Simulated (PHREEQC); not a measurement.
PHREEQC input (ion-association model, phreeqc.dat):

```
SOLUTION 1
  temp 25
  units mmol/kgw
  pH 7 charge
  P 28
  N(5) 12
END
```

Output (species under 1e-12 mol/kgw left out):

```
Initial solution 1.

-----------------------------Solution composition------------------------------

	Elements           Molality       Moles

	N(5)              1.200e-02   1.200e-02
	P                 2.800e-02   2.800e-02

----------------------------Description of solution----------------------------

                                       pH  =   1.741      Charge balance
                                       pe  =   4.000
    Specific Conductance (µS/cm,  25°C)  = 7504
                        Density (g/cm³)  =   0.99897
                               Volume (L)  =   1.00453
                        Activity of water  =   0.999
                 Ionic strength (mol/kgw)  =   2.042e-02
                       Mass of water (kg)  =   1.000e+00
                 Total alkalinity (eq/kg)  =  -4.000e-02
                       Temperature (°C)  =  25.00
                  Electrical balance (eq)  =   2.994e-15
 Percent error, 100*(Cat-|An|)/(Cat+|An|)  =   0.00
                               Iterations  =   9
                                  Total H  = 1.111084e+02
                                  Total O  = 5.565422e+01

----------------------------Distribution of species----------------------------

                                               Log       Log       Log    mole V
   Species          Molality    Activity  Molality  Activity     Gamma  cm³/mol

   H+              2.042e-02   1.815e-02    -1.690    -1.741    -0.051      0.00
   H2O             5.551e+01   9.990e-01     1.744    -0.000     0.000     18.07
N(5)          1.200e-02
   NO3-            1.200e-02   1.036e-02    -1.921    -1.985    -0.064     29.60
P             2.800e-02
   H3PO4           1.958e-02   1.967e-02    -1.708    -1.706     0.002     47.41
   H2PO4-          8.419e-03   7.364e-03    -2.075    -2.133    -0.058     33.33
   HPO4-2          4.339e-08   2.519e-08    -7.363    -7.599    -0.236      7.13

------------------------------Saturation indices-------------------------------

  Phase               SI** log IAP   log K(298 K,   1 atm)

  H2(g)           -11.53    -14.63   -3.10  H2
  H2O(g)           -1.50     -0.00    1.50  H2O
  O2(g)           -60.22    -63.12   -2.89  O2

**For a gas, SI = log10(fugacity). Fugacity = pressure * phi / 1 atm.
  For ideal gases, phi = 1.
```

No solid was allowed to form. Rows of some solids may be left out of the saturation table. The pe isn't typed and stays at its default of 4, so the indices of metals, sulfur and redox gases mean little.
